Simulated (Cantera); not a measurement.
Charge: 1 mol HMDSO, a varied amount of H2O, equilibrated at 0.133 bar.

Method: chemical equilibrium by Gibbs-energy minimisation in Cantera with the NASA 1993 tables (ideal gas, pure condensed phases). Candidate condensed phases: C, C6H6, C7H8, C8H18, H2O, Si, SiC, SiO2; 123 gas species. The feed counts by its element totals alone. Mutual solubility and eutectic melting of coexisting phases are not modelled. The tables hold silica as quartz up to 1696 K and as liquid above; real silica turns to tridymite and cristobalite and melts near 1996 K. Gases not in the tables: Si(OH)4. Equilibrium is a limit: real reactors are often held back by kinetics, nucleation or transport.

What condenses at these points (T in K, n(H2O) in mol): (1623, 7.5); (1523, 1.5); (1448, 4.5); (1423, 20); (1323, 4.5); (1423, 4.5); (1473, 1.5); (1298, 17)?


```
T (K)  n(H2O) in mol  condensed phases  Si condensed (%)
-----  -------------  ----------------  ----------------
1623             7.5        SiC + SiO2              94.2
1523             1.5           C + SiC              99.7
1448             4.5          C + SiO2              99.9
1423              20              SiO2             100.0
1323             4.5          C + SiO2             100.0
1423             4.5          C + SiO2             100.0
1473             1.5    C + SiC + SiO2              99.9
1298              17              SiO2             100.0
```
